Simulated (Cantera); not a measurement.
An adiabatic, constant-pressure homogeneous reactor starts with 5.00 % C2H4, 20.0 % O2, 75.0 % N2, at 1800 K and 750 Torr.

Model: GRI-Mech 3.0 (53 species, 325 reactions), integrated in Cantera. GRI-Mech 3.0 was tuned for natural gas; its chemistry of ethylene as a main component is partial and can be far from experiment.

Predict: time of steepest temperature rise; temperature at 0.100 s; equilibrium temperature; x(O2) at 0.100 s; x(N2O) at 0.100 s; x(NO2) at 0.100 s.


- time of steepest temperature rise: 13.8 µs
- temperature at 0.100 s: 2818 K
- equilibrium temperature: 2818 K
- x(O2) at 0.100 s: 0.0526 (gas-phase equilibrium 0.0526)
- x(N2O) at 0.100 s: 9.56e-7 (gas-phase equilibrium 9.56e-7)
- x(NO2) at 0.100 s: 5.96e-6 (gas-phase equilibrium 5.96e-6)
